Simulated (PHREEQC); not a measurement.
Part of a PHREEQC output (ion-association model, phreeqc.dat) (species under 1e-09 mol/kgw left out):

```
Initial solution 1.

-----------------------------Solution composition------------------------------

	Elements           Molality       Moles

	Al                1.800e-01   1.800e-01
	Cl                5.553e-01   5.553e-01
	Mn(2)             4.800e-04   4.800e-04
	S(6)              4.800e-04   4.800e-04

----------------------------Description of solution----------------------------

                                       pH  =   1.937      Charge balance
                                       pe  =   4.000
    Specific Conductance (µS/cm,  66°C)  = 74916
                        Density (g/cm³)  =   1.00113
                               Volume (L)  =   1.02349
                        Activity of water  =   0.987
                 Ionic strength (mol/kgw)  =   1.093e+00
                       Mass of water (kg)  =   1.000e+00
                 Total alkalinity (eq/kg)  =  -1.530e-02
                       Temperature (°C)  =  66.00
                  Electrical balance (eq)  =   5.104e-11
 Percent error, 100*(Cat-|An|)/(Cat+|An|)  =   0.00
                               Iterations  =  14
                                  Total H  = 1.110290e+02
                                  Total O  = 5.550877e+01

----------------------------Distribution of species----------------------------

                                               Log       Log       Log    mole V
   Species          Molality    Activity  Molality  Activity     Gamma  cm³/mol

   H+              1.591e-02   1.155e-02    -1.798    -1.937    -0.139      0.00
   H2O             5.551e+01   9.872e-01     1.744    -0.006     0.000     18.38
Al            1.800e-01
   Al+3            1.789e-01   1.002e-02    -0.747    -1.999    -1.252    -42.06
   AlOH+2          6.263e-04   9.945e-05    -3.203    -4.002    -0.799    -27.72
   AlSO4+          4.211e-04   2.513e-04    -3.376    -3.600    -0.224     (0)
   Al(OH)2+        1.762e-06   1.112e-06    -5.754    -5.954    -0.200     (0)
   AlHSO4+2        1.136e-06   4.466e-07    -5.945    -6.350    -0.405     (0)
   Al(SO4)2-       7.823e-08   4.668e-08    -7.107    -7.331    -0.224     (0)
Cl            5.553e-01
   Cl-             5.551e-01   3.226e-01    -0.256    -0.491    -0.236     19.15
   MnCl+           1.301e-04   8.023e-05    -3.886    -4.096    -0.210      1.62
   MnCl2           8.784e-06   1.130e-05    -5.056    -4.947     0.109     54.21
   MnCl3-          1.628e-06   1.004e-06    -5.788    -5.998    -0.210     46.88
Mn(2)         4.800e-04
   Mn+2            3.394e-04   6.106e-05    -3.469    -4.214    -0.745    -16.04
   MnCl+           1.301e-04   8.023e-05    -3.886    -4.096    -0.210      1.62
   MnCl2           8.784e-06   1.130e-05    -5.056    -4.947     0.109     54.21
   MnCl3-          1.628e-06   1.004e-06    -5.788    -5.998    -0.210     46.88
   MnSO4           8.344e-08   1.073e-07    -7.079    -6.969     0.109     11.12
S(6)          4.800e-04
   AlSO4+          4.211e-04   2.513e-04    -3.376    -3.600    -0.224     (0)
   SO4-2           3.801e-05   4.970e-06    -4.420    -5.304    -0.884     21.47
   HSO4-           1.951e-05   1.545e-05    -4.710    -4.811    -0.101     42.63
   AlHSO4+2        1.136e-06   4.466e-07    -5.945    -6.350    -0.405     (0)
   MnSO4           8.344e-08   1.073e-07    -7.079    -6.969     0.109     11.12
   Al(SO4)2-       7.823e-08   4.668e-08    -7.107    -7.331    -0.224     (0)

------------------------------Saturation indices-------------------------------

  Phase               SI** log IAP   log K(339 K,   1 atm)

  Al(OH)3(a)       -4.66      3.80    8.45  Al(OH)3
  Gibbsite         -2.29      3.80    6.09  Al(OH)3
  H2(g)           -12.04    -15.18   -3.14  H2
  H2O(g)           -0.60     -0.01    0.59  H2O
  Hausmannite     -41.28     10.83   52.11  Mn3O4
  Manganite       -19.75      5.59   25.34  MnOOH
  O2(g)           -47.32    -50.40   -3.08  O2
  Pyrochroite     -15.55     -0.35   15.20  Mn(OH)2
  Pyrolusite      -24.09     11.52   35.61  MnO2:H2O

**For a gas, SI = log10(fugacity). Fugacity = pressure * phi / 1 atm.
  For ideal gases, phi = 1.
```

Q: What share of the Mn does its main species hold, and what mean charge does dissolved Mn carry?

A: Mn+2 holds 71 % of the Mn; over all its species the charge per Mn is 1.68.

No solid was allowed to form. Ionic strength above about 0.7 mol/kgw puts this run outside the model's range. Complexes and solids missing from the database can't appear. Constants without temperature data keep their 25 °C values here. Rows of some solids may be left out of the saturation table. The pe isn't typed and stays at its default of 4, so the indices of metals, sulfur and redox gases mean little. Solids whose constants lack an enthalpy keep their 25 °C log K in the table.
